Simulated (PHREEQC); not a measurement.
A made-up water analysis in mmol/kgw, 61 °C, pH 6.8: Na 151; K 4.15; Ca 2.8; Mg 16; Cl 192; S(6) 3.7; Alkalinity (meq/kgw) 0.0052; Ba 0.02.

Cl is adjusted to close the charge balance.
Valence states are taken as typed.

Equilibrium calculation in PHREEQC: Pitzer model, pitzer.dat.

Each row changes one thing in this solution. Precipitation was switched off in this run.

```
case                                               HCO3- (mol/kgw)  MgOH+ (mol/kgw)  CO2 (mol/kgw)  HSO4- (mol/kgw)  MgCO3 (mol/kgw)  CO3-2 (mol/kgw)  SI of Barite (BaSO4)  SI of Gypsum (CaSO4:2H2O)
-------------------------------------------------  ---------------  ---------------  -------------  ---------------  ---------------  ---------------  --------------------  -------------------------
as made                                                    3.63e-6          8.08e-7        7.76e-7          3.94e-8          7.65e-9          6.35e-9                 +1.09                      -1.63
temperature from 61 to 60 °C at the same typed pH          3.73e-6       (withheld)        7.97e-7       (withheld)          7.74e-9          6.49e-9                 +1.10                      -1.63
S(6) from 3.7 to 1.85 mmol/kgw                             3.60e-6       (withheld)        7.72e-7       (withheld)          7.74e-9          6.33e-9                 +0.79                      -1.92
```

Q: Fill in the missing entries.

A: 
- temperature from 61 to 60 °C at the same typed pH, MgOH+ (mol/kgw): 7.56e-7
- temperature from 61 to 60 °C at the same typed pH, HSO4- (mol/kgw): 3.84e-8
- S(6) from 3.7 to 1.85 mmol/kgw, MgOH+ (mol/kgw): 8.15e-7
- S(6) from 3.7 to 1.85 mmol/kgw, HSO4- (mol/kgw): 1.97e-8

Complexes and solids missing from the database can't appear. Some of these states are supersaturated (in Barite, for instance). Constants without temperature data keep their 25 °C values here.
